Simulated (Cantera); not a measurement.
An isothermal, constant-pressure homogeneous reactor starts with 0.446 % C₂H₄, 2.52 % O₂, 97.0 % N₂, equivalence ratio 0.53, at 1375 K and 1400000 Pa.

Cantera simulation using GRI-Mech 3.0 (53 species, 325 reactions); the numbers are that mechanism's predictions, not measurements. GRI-Mech 3.0 was tuned for natural gas; its chemistry of ethylene as a main component is partial and can be far from experiment. The pressure lies above the range GRI-Mech 3.0 was tuned for (to about 10 atm).

x: mole fraction; the columns are a selection and need not sum to one.

| t (s) | x C₂H₄ | x O₂ | x CH₂O | x HCO | x HO₂ | x O |
|---|---|---|---|---|---|---|
| 3.00e-5 | 0.00446 | 0.0252 | 3.03e-7 | 3.87e-9 | 1.16e-6 | 5.40e-8 |
| 7.84e-5 | 0.000730 | 0.0190 | 9.82e-5 | 6.07e-7 | 6.28e-5 | 1.72e-5 |
| 0.000205 | 3.25e-6 | 0.0154 | 4.44e-6 | 1.29e-8 | 2.21e-5 | 2.74e-5 |
| 0.000536 | 3.90e-11 | 0.0142 | 2.43e-8 | 3.86e-10 | 1.24e-5 | 1.80e-5 |
| 0.00140 | <1e-12 | 0.0131 | 6.02e-12 | 8.68e-11 | 8.12e-6 | 9.26e-6 |
| 0.00366 | <1e-12 | 0.0122 | <1e-12 | 6.34e-12 | 3.34e-6 | 2.82e-6 |
| 0.00958 | <1e-12 | 0.0119 | <1e-12 | <1e-12 | … | … |
| 0.0250 | <1e-12 | 0.0118 | <1e-12 | <1e-12 | 3.46e-8 | 7.97e-8 |
| 0.0655 | <1e-12 | 0.0118 | <1e-12 | <1e-12 | … | … |
| 0.171 | <1e-12 | 0.0118 | <1e-12 | <1e-12 | 4.91e-9 | 1.87e-8 |
| 0.448 | <1e-12 | 0.0118 | <1e-12 | <1e-12 | 4.91e-9 | 1.86e-8 |
| 1.17 | <1e-12 | 0.0118 | <1e-12 | <1e-12 | 4.91e-9 | 1.86e-8 |
| 3.06 | <1e-12 | 0.0118 | <1e-12 | <1e-12 | 4.91e-9 | 1.86e-8 |
| 8.00 | <1e-12 | 0.0118 | <1e-12 | <1e-12 | 4.91e-9 | 1.86e-8 |

Question: What belongs in the gaps?

Answer: 
- 0.00958, x HO₂: 5.43e-7
- 0.00958, x O: 4.91e-7
- 0.0655, x HO₂: 5.98e-9
- 0.0655, x O: 2.47e-8
